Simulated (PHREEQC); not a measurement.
Make-up at 50 °C: 0.021 mol Na2HAsO4 and 0.00034 mol K2SiO3 per kg of water. Closed to the air; pH follows from the charge balance.

Computed with PHREEQC (ion-association model, wateq4f.dat).

Task: Give the saturation index SI = log(IAP/K) of SiO2(a) (SiO2), Quartz (SiO2), Chalcedony (SiO2), before anything precipitates. Which could form?

Result: SiO2(a) -1.18; Quartz -0.07; Chalcedony -0.42. All of them are undersaturated. (pH 9.28.)

At this temperature some constants are extrapolated from 25 °C, and those without enthalpy data are left unchanged.

A positive SI says that a solid can form, not how fast.
